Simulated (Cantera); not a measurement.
An adiabatic, constant-volume homogeneous reactor starts with C2H4 : O2 : N2 = 1 : 1.88 : 7.05 (molar parts), equivalence ratio 1.6, at 1775 K and 0.987 atm.

Model: GRI-Mech 3.0 (53 species, 325 reactions), integrated in Cantera. GRI-Mech 3.0 was tuned for natural gas; its chemistry of ethylene as a main component is partial and can be far from experiment. Above 3000 K some thermodynamic fits are extrapolated.

Q: Predict: time of steepest temperature rise; temperature at 0.100 s; equilibrium temperature; x(O2) at 0.100 s; x(N2O) at 0.100 s; x(NO2) at 0.100 s; x(HCO) at 0.100 s; x(CH2O) at 0.100 s.

A: 
| Property | Result |
|---|---|
| time of steepest temperature rise | 11.8 µs |
| temperature at 0.100 s | 3139 K |
| equilibrium temperature | 3139 K |
| x(O2) at 0.100 s | 0.00439 (gas-phase equilibrium 0.00439) |
| x(N2O) at 0.100 s | 5.13e-7 (gas-phase equilibrium 5.13e-7) |
| x(NO2) at 0.100 s | 7.80e-7 (gas-phase equilibrium 7.80e-7) |
| x(HCO) at 0.100 s | 8.26e-7 (gas-phase equilibrium 8.26e-7) |
| x(CH2O) at 0.100 s | 7.45e-9 (gas-phase equilibrium 7.45e-9) |
